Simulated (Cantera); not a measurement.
Reactions in the system Ca-F-S

Cantera with NASA thermochemical tables; ideal gases at 1 bar, condensed phases pure. Values are per mole of reaction as written; species without (g) are pure solids or liquids, kept so even where they would boil at 1 bar.

SF₆(g) + Ca → CaF₂ + SF₄(g)

```tsv
T (K)	ΔH° (kJ)	ΔS° (J/K)	ΔG° (kJ)	log10 K	condensed phases
848	-762.5	47.6	-802.9	49.45	Ca(s), CaF₂(s)
948	-761.3	48.9	-807.7	44.50	Ca(s), CaF₂(s)
1048	-760.1	50.2	-812.7	40.50	Ca(s), CaF₂(s)
1148	-767.4	43.6	-817.5	37.20	Ca(l), CaF₂(s)
1248	-766.2	44.6	-821.9	34.40	Ca(l), CaF₂(s)
```
